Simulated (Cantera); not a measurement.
What does this Cantera script print?

```python
import numpy as np
import cantera as ct

gas_names = """
    O2 CO
""".split()
cond_names = """
    Ti(b) TiC(s) TiO(a) TiO2(ru) Ti2O3(b) Ti3O5(b) Ti4O7(s)
""".split()


# ... load() reads the species with a 1 bar reference pressure and builds the phases ...
species = {s.name: s for s in load("nasa_gas.yaml", gas_names) + load("nasa_condensed.yaml", cond_names)}
T = 1250
g = {n: (s.thermo.h(T) - T * s.thermo.s(T)) / (ct.gas_constant * T * np.log(10)) for n, s in species.items()}
valid = cond_names  # the entries whose range holds T


def stable(la, lb):
    # potentials (over RT ln 10) of the two non-metals from log10 p(O2) and log10 p(CO) in bar
    mu = {}
    mu["O"] = (g["O2"] + la) / 2
    mu["C"] = (g["CO"] + lb - 1 * mu["O"]) / 1
    cost = {}
    for n in valid:
        c = species[n].composition
        cost[n] = (g[n] - sum(c.get(e, 0) * m for e, m in mu.items())) / c["Ti"]
    return min(cost, key=cost.get)


results = []
for lb in [1, -0.6, -2.3, -3.9, -5.5, -7.2, -8.8, -10.5, -12.1, -13.7, -15.4, -17]:
    row = [stable(la, lb) for la in [-32, -30.4, -28.8, -27.2, -25.6, -24, -22.4, -20.8, -19.2, -17.6, -16, -14.4, -12.8, -11.2, -9.6, -8, -6.4, -4.8, -3.2, -1.6, 0]]
    results.append(row)
    print(f"{lb:6.1f}  " + " ".join(f"{valid.index(n):x}" for n in row))
print("key: " + ", ".join(f"{i:x} {n}" for i, n in enumerate(valid)))
```

Result:

```
   1.0  1 1 1 1 1 1 1 6 3 3 3 3 3 3 3 3 3 3 3 3 3
  -0.6  1 1 1 1 1 1 1 6 3 3 3 3 3 3 3 3 3 3 3 3 3
  -2.3  1 1 1 1 1 1 5 6 3 3 3 3 3 3 3 3 3 3 3 3 3
  -3.9  1 1 1 1 1 4 5 6 3 3 3 3 3 3 3 3 3 3 3 3 3
  -5.5  1 1 1 1 4 4 5 6 3 3 3 3 3 3 3 3 3 3 3 3 3
  -7.2  1 1 1 1 4 4 5 6 3 3 3 3 3 3 3 3 3 3 3 3 3
  -8.8  1 1 1 4 4 4 5 6 3 3 3 3 3 3 3 3 3 3 3 3 3
 -10.5  1 1 2 4 4 4 5 6 3 3 3 3 3 3 3 3 3 3 3 3 3
 -12.1  1 2 2 4 4 4 5 6 3 3 3 3 3 3 3 3 3 3 3 3 3
 -13.7  2 2 2 4 4 4 5 6 3 3 3 3 3 3 3 3 3 3 3 3 3
 -15.4  2 2 2 4 4 4 5 6 3 3 3 3 3 3 3 3 3 3 3 3 3
 -17.0  2 2 2 4 4 4 5 6 3 3 3 3 3 3 3 3 3 3 3 3 3
key: 0 Ti(b), 1 TiC(s), 2 TiO(a), 3 TiO2(ru), 4 Ti2O3(b), 5 Ti3O5(b), 6 Ti4O7(s)
```

Source: NASA polynomial tables (part measured, part estimated), evaluated in Cantera. TiC, TiO: taken at fixed stoichiometry. Not in the tables: Magnéli phases beyond Ti4O7, TiC-TiO solid solutions. Part of the grid cannot be reached: there another gas would pass 10 bar, or a non-metal would condense.
